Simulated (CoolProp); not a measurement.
A simple Rankine cycle with CF3OCH3 (HFE-143m): condensing at 296.15 K, boiler at 2.57 MPa, turbine inlet 375.2 K, turbine efficiency 0.65, pump efficiency 0.8, no recuperator. Each further row changes one setting.

Computed with CoolProp (reference Helmholtz-energy equation of state, Akasaka 2012).

```csv
case,thermal efficiency (%),net work (kJ/kg),heat in (kJ/kg),turbine exit temperature (K),volume ratio over the turbine
as stated,(withheld),20.2,229,323.3,5.54
turbine inlet 395.2 K,9.0,(withheld),(withheld),347.7,5.20
condensing temperature 288.15 K,9.9,23.8,240,(withheld),(withheld)
boiler pressure 1.8 MPa,7.4,(withheld),245,340.4,3.52
turbine efficiency 0.55,(withheld),16.8,229,326.6,(withheld)
```

Complete the blanks.


- as stated, thermal efficiency (%): 8.8
- turbine inlet 395.2 K, net work (kJ/kg): 23.3
- turbine inlet 395.2 K, heat in (kJ/kg): 258
- condensing temperature 288.15 K, turbine exit temperature (K): 317.5
- condensing temperature 288.15 K, volume ratio over the turbine: 7.10
- boiler pressure 1.8 MPa, net work (kJ/kg): 18.0
- turbine efficiency 0.55, thermal efficiency (%): 7.3
- turbine efficiency 0.55, volume ratio over the turbine: 5.63
